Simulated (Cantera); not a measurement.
Charge: 1 mol CH3OH, 0.024 mol NH3, 0.65 mol H2, at 6.75 Torr.

Equilibrium computed with Cantera from the NASA thermochemical tables; the gas is ideal and each condensed phase is pure. Candidate condensed phases: C, C6H6, C7H8, C8H18, H2O; 136 gas species. Kinetics and transport are ignored.

x: gas mole fraction; n: condensed amount in mol.

```
T (°C)   x H2    x CO       x H2O       x CH4       x CO2     x N2  n C(graphite)
------  -----  ------  ----------  ----------  ----------  -------  -------------
375     0.608  0.0138       0.208      0.0909      0.0749  0.00445          0.517
475     0.734   0.110      0.0702      0.0161      0.0655  0.00374          0.384
575     0.728   0.242      0.0117     0.00306      0.0120  0.00333         0.0744
675     0.726   0.267     0.00169    0.000813     0.00113  0.00326        0.00739
775     0.726   0.270  (withheld)  (withheld)  (withheld)  0.00325     (withheld)
875     0.726   0.270  (withheld)  (withheld)  (withheld)  0.00324              0
975     0.726   0.270     3.61e-5     3.99e-5     8.62e-6  0.00324              0
1075    0.726   0.270     1.96e-5     1.46e-5     3.73e-6  0.00324              0
1175    0.726   0.270     1.44e-5     4.92e-6     2.26e-6  0.00324              0
1275    0.726   0.270     1.28e-5     1.64e-6     1.72e-6  0.00324              0
1375    0.726   0.270     1.24e-5     5.90e-7     1.44e-6  0.00324              0
1475    0.725   0.270     1.22e-5     2.34e-7     1.26e-6  0.00324              0
```

Q: What belongs in the gaps?

A: 
- 775, x H2O: 0.000330
- 775, x CH4: 0.000277
- 775, x CO2: 0.000146
- 775, n C(graphite): 0.000731
- 875, x H2O: 8.62e-5
- 875, x CH4: 0.000111
- 875, x CO2: 2.71e-5
